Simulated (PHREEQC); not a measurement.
PHREEQC input (ion-association model, wateq4f.dat):

```
SOLUTION 1
  temp 25
  units mol/kgw
  pH 7 charge
  S(6) 0.18
  N(5) 0.00237
  Al 0.00079
  B 0.0013
END
```

Output:

```
Initial solution 1.

-----------------------------Solution composition------------------------------

	Elements           Molality       Moles

	Al                7.900e-04   7.900e-04
	B                 1.300e-03   1.300e-03
	N(5)              2.370e-03   2.370e-03
	S(6)              1.800e-01   1.800e-01

----------------------------Description of solution----------------------------

                                       pH  =   0.788      Charge balance
                                       pe  =   4.000
                        Activity of water  =   0.993
                 Ionic strength (mol/kgw)  =   2.326e-01
                       Mass of water (kg)  =   1.000e+00
                 Total alkalinity (eq/kg)  =  -3.600e-01
                       Temperature (°C)  =  25.00
                  Electrical balance (eq)  =   2.291e-13
 Percent error, 100*(Cat-|An|)/(Cat+|An|)  =   0.00
                               Iterations  =  13
                                  Total H  = 1.113763e+02
                                  Total O  = 5.623723e+01

----------------------------Distribution of species----------------------------

                                               Log       Log       Log    mole V
   Species          Molality    Activity  Molality  Activity     Gamma  cm³/mol

   H+              2.060e-01   1.631e-01    -0.686    -0.788    -0.101      0.00
   OH-             8.778e-14   6.097e-14   -13.057   -13.215    -0.158     (0)
   H2O             5.551e+01   9.934e-01     1.744    -0.003     0.000     18.07
Al            7.900e-04
   AlSO4+          5.192e-04   3.731e-04    -3.285    -3.428    -0.144     (0)
   Al+3            1.383e-04   1.691e-05    -3.859    -4.772    -0.913     (0)
   Al(SO4)2-       1.146e-04   8.231e-05    -3.941    -4.085    -0.144     (0)
   AlHSO4+2        1.792e-05   5.395e-06    -4.747    -5.268    -0.521     (0)
   AlOH+2          3.468e-09   1.023e-09    -8.460    -8.990    -0.530     (0)
   Al(OH)2+        6.626e-14   4.883e-14   -13.179   -13.311    -0.133     (0)
   Al(OH)3         4.154e-20   4.382e-20   -19.382   -19.358     0.023     (0)
   Al(OH)4-        7.002e-25   5.031e-25   -24.155   -24.298    -0.144     (0)
B             1.300e-03
   H3BO3           1.300e-03   1.372e-03    -2.886    -2.863     0.023     (0)
   H2BO3-          7.261e-12   4.839e-12   -11.139   -11.315    -0.176     (0)
H(0)          3.570e-13
   H2              1.785e-13   1.883e-13   -12.748   -12.725     0.023     (0)
N(5)          2.370e-03
   NO3-            2.370e-03   1.614e-03    -2.625    -2.792    -0.167     (0)
O(0)          0.000e+00
   O2              0.000e+00   0.000e+00   -66.959   -66.936     0.023     (0)
S(6)          1.800e-01
   HSO4-           1.540e-01   1.106e-01    -0.812    -0.956    -0.144     (0)
   SO4-2           2.524e-02   6.977e-03    -1.598    -2.156    -0.558     (0)
   AlSO4+          5.192e-04   3.731e-04    -3.285    -3.428    -0.144     (0)
   Al(SO4)2-       1.146e-04   8.231e-05    -3.941    -4.085    -0.144     (0)
   AlHSO4+2        1.792e-05   5.395e-06    -4.747    -5.268    -0.521     (0)

------------------------------Saturation indices-------------------------------

  Phase               SI** log IAP   log K(298 K,   1 atm)

  Al(OH)3(a)      -13.22     -2.42   10.80  Al(OH)3
  Basaluminite    -36.10    -13.40   22.70  Al4(OH)10SO4
  Boehmite        -11.00     -2.42    8.58  AlOOH
  Diaspore         -9.29     -2.42    6.88  AlOOH
  Gibbsite        -10.53     -2.42    8.11  Al(OH)3
  H2(g)            -9.58    -12.73   -3.15  H2
  H2O(g)           -1.51     -0.00    1.51  H2O
  Jurbanite        -2.91     -6.14   -3.23  AlOHSO4
  O2(g)           -64.04    -66.94   -2.89  O2

**For a gas, SI = log10(fugacity). Fugacity = pressure * phi / 1 atm.
  For ideal gases, phi = 1.
```

Precipitation was switched off in this run. Complexes and solids missing from the database can't appear. Rows of some solids may be left out of the saturation table. The pe isn't typed and stays at its default of 4, so the indices of metals, sulfur and redox gases mean little.
